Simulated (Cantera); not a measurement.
A closed system holds: 1 mol c-C4F8, 0.33 mol HCl, 0.98 mol H2, held at 2825 K and 28.0 Pa.

These are equilibrium values from Cantera (NASA tables, ideal gas, pure condensed phases), not measurements of a reactor. Candidate condensed phases: C, C6H6, C7H8, C8H18; 118 gas species. The feed counts by its element totals alone. Kinetics and transport are ignored.

Base state: F 0.563, HF 0.184, C3 0.100, H 0.0411, CF 0.0384, Cl 0.0324, C 0.0268, C2 0.0113 (mole fractions); condensed: gas only.

What changes in the equilibrium state with this change: pressure from 28.0 Pa to 1300 Pa?


```tsv
species	before	after
F	0.563	0.559
HF	0.184	0.289
CF2	0.00116	0.0611
C3	0.100	0.00329
C	0.0268	0.000665
C2	0.0113	0.000323
H	0.0411	0.00140
Cl	0.0324	0.0417
CF	0.0384	0.0438
CF4	<1e-9	2.74e-5
CF3	6.78e-8	0.000164
C2F2	3.34e-7	2.02e-5
C(graphite), mol	0	3.08
```

What changes in the equilibrium state with this change: HCl from 0.33 to 0.088 mol?


```tsv
species	before	after
F	0.563	0.598
HF	0.184	0.172
C3	0.100	0.103
Cl	0.0324	0.00893
H	0.0411	0.0362
CF	0.0384	0.0411
C2	0.0113	0.0115
C	0.0268	0.0270
HCl	6.80e-5	1.65e-5
H2	5.94e-5	4.59e-5
```
